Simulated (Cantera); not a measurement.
An adiabatic, constant-pressure homogeneous reactor starts with CH₄ : C₂H₆ : O₂ : N₂ = 1 : 0.28 : 3.27 : 12.3 (molar parts), at 1375 K and 18800 Torr. Integrator tolerance rtol = 1e-08.

Detailed kinetics in Cantera: GRI-Mech 3.0 (53 species, 325 reactions). The pressure lies above the range GRI-Mech 3.0 was tuned for (to about 10 atm).

### Question
What does this change do: 1.4 parts H2O added?

### Answer
```json
[
 {"quantity": "time of steepest temperature rise", "before": "52.0 µs", "after": "54.4 µs"},
 {"quantity": "temperature at 0.400 s", "before": "2847 K", "after": "2748 K"},
 {"quantity": "equilibrium temperature", "before": "2847 K", "after": "2748 K"},
 {"quantity": "x(CH₄) at 0.400 s", "before": "<1e-12 (gas-phase equilibrium <1e-12)", "after": "<1e-12 (gas-phase equilibrium <1e-12)"},
 {"quantity": "x(C₂H₆) at 0.400 s", "before": "<1e-12 (gas-phase equilibrium <1e-12)", "after": "<1e-12 (gas-phase equilibrium <1e-12)"},
 {"quantity": "x(O₂) at 0.400 s", "before": "0.0198 (gas-phase equilibrium 0.0198)", "after": "0.0175 (gas-phase equilibrium 0.0175)"},
 {"quantity": "x(CH₂CO) at 0.400 s", "before": "<1e-12 (gas-phase equilibrium <1e-12)", "after": "<1e-12 (gas-phase equilibrium <1e-12)"},
 {"quantity": "x(NO) at 0.400 s", "before": "0.0115 (gas-phase equilibrium 0.0115)", "after": "0.00904 (gas-phase equilibrium 0.00904)"},
 {"quantity": "x(H₂O₂) at 0.400 s", "before": "1.46e-6 (gas-phase equilibrium 1.46e-6)", "after": "1.64e-6 (gas-phase equilibrium 1.64e-6)"},
 {"quantity": "x(O) at 0.400 s", "before": "0.00185 (gas-phase equilibrium 0.00185)", "after": "0.00117 (gas-phase equilibrium 0.00117)"}
]
```
